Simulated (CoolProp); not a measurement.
A simple Rankine cycle with CF3OCH3 (HFE-143m): condensing at 307.15 K, boiler at 2.2 MPa, turbine inlet 419 K, turbine efficiency 0.6, pump efficiency 0.7, no recuperator. Each further row changes one setting.

Computed with CoolProp (reference Helmholtz-energy equation of state, Akasaka 2012).

```csv
case,thermal efficiency (%),net work (kJ/kg),heat in (kJ/kg),turbine exit temperature (K),volume ratio over the turbine
as stated,(withheld),17.1,278,389.1,3.08
condensing temperature 299.15 K,7.2,(withheld),290,384.0,3.85
boiler pressure 1.54 MPa,4.3,12.4,286,400.3,(withheld)
turbine efficiency 0.5,5.0,13.9,278,391.9,3.11
```

Q: What belongs in the gaps?

A: 
- as stated, thermal efficiency (%): 6.1
- condensing temperature 299.15 K, net work (kJ/kg): 20.8
- boiler pressure 1.54 MPa, volume ratio over the turbine: 2.10
